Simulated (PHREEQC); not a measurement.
Part of a PHREEQC output (ion-association model, phreeqc.dat) (species under 1e-09 mol/kgw left out):

```
Initial solution 1.

-----------------------------Solution composition------------------------------

	Elements           Molality       Moles

	C(4)              1.152e-03   1.152e-03  Equilibrium with CO2(g)
	K                 1.100e-01   1.100e-01
	Na                4.000e-01   4.000e-01
	P                 3.100e-01   3.100e-01

----------------------------Description of solution----------------------------

                                       pH  =   6.777      Charge balance
                                       pe  =   4.000
    Specific Conductance (µS/cm,  49°C)  = 45039
                        Density (g/cm³)  =   1.02223
                               Volume (L)  =   1.02074
                        Activity of water  =   0.987
                 Ionic strength (mol/kgw)  =   6.492e-01
                       Mass of water (kg)  =   1.000e+00
                 Total alkalinity (eq/kg)  =   2.000e-01
                       Total CO2 (mol/kg)  =   1.152e-03
                       Temperature (°C)  =  49.00
                  Electrical balance (eq)  =  -1.829e-12
 Percent error, 100*(Cat-|An|)/(Cat+|An|)  =  -0.00
                               Iterations  =  11
                                  Total H  = 1.114344e+02
                                  Total O  = 5.674950e+01

----------------------------Distribution of species----------------------------

                                               Log       Log       Log    mole V
   Species          Molality    Activity  Molality  Activity     Gamma  cm³/mol

   OH-             5.067e-07   3.040e-07    -6.295    -6.517    -0.222     -2.17
   H+              2.236e-07   1.673e-07    -6.651    -6.777    -0.126      0.00
   H2O             5.551e+01   9.865e-01     1.744    -0.006     0.000     18.23
C(4)          1.152e-03
   HCO3-           9.063e-04   6.048e-04    -3.043    -3.218    -0.176     27.80
   CO2             1.707e-04   1.982e-04    -3.768    -3.703     0.065     35.61
   NaHCO3          6.838e-05   7.941e-05    -4.165    -4.100     0.065      1.80
   NaCO3-          4.936e-06   3.624e-06    -5.307    -5.441    -0.134      4.32
   CO3-2           1.209e-06   2.398e-07    -5.917    -6.620    -0.703     -2.05
   (CO2)2          1.239e-09   1.439e-09    -8.907    -8.842     0.065     71.22
K             1.100e-01
   K+              1.042e-01   6.393e-02    -0.982    -1.194    -0.212     10.22
   KHPO4-          5.816e-03   3.881e-03    -2.235    -2.411    -0.176     38.61
Na            4.000e-01
   Na+             3.758e-01   2.648e-01    -0.425    -0.577    -0.152      0.28
   NaHPO4-         2.409e-02   1.607e-02    -1.618    -1.794    -0.176     94.79
   NaHCO3          6.838e-05   7.941e-05    -4.165    -4.100     0.065      1.80
   NaCO3-          4.936e-06   3.624e-06    -5.307    -5.441    -0.134      4.32
P             3.100e-01
   HPO4-2          1.691e-01   3.113e-02    -0.772    -1.507    -0.735      9.16
   H2PO4-          1.110e-01   7.406e-02    -0.955    -1.130    -0.176     34.45
   NaHPO4-         2.409e-02   1.607e-02    -1.618    -1.794    -0.176     94.79
   KHPO4-          5.816e-03   3.881e-03    -2.235    -2.411    -0.176     38.61
   PO4-3           9.637e-06   1.308e-07    -5.016    -6.884    -1.867    -18.52
   H3PO4           2.047e-06   2.377e-06    -5.689    -5.624     0.065     48.38

------------------------------Saturation indices-------------------------------

  Phase               SI** log IAP   log K(322 K,   1 atm)

  CO2(g)           -2.00     -3.70   -1.70  CO2	 Pressure   0.0 atm, phi 1.000
  H2(g)           -21.66    -24.80   -3.14  H2
  H2O(g)           -0.94     -0.01    0.94  H2O
  O2(g)           -32.60    -35.63   -3.03  O2

**For a gas, SI = log10(fugacity). Fugacity = pressure * phi / 1 atm.
  For ideal gases, phi = 1.
```

Question: What share of the P does its main species hold, and what mean charge does dissolved P carry?

Answer: HPO4-2 holds 55 % of the P; over all its species the charge per P is -1.55.

This is a speciation only: nothing precipitates in the calculation. Species that the database lacks are ignored. Away from 25 °C the constants follow the database's enthalpies or fits; those with neither stay at their 25 °C values. Rows of some solids may be left out of the saturation table. The pe isn't typed and stays at its default of 4, so the indices of metals, sulfur and redox gases mean little. The printed conductance leaves out ions that have no diffusion coefficient in the database. Solids whose constants lack an enthalpy keep their 25 °C log K in the table.
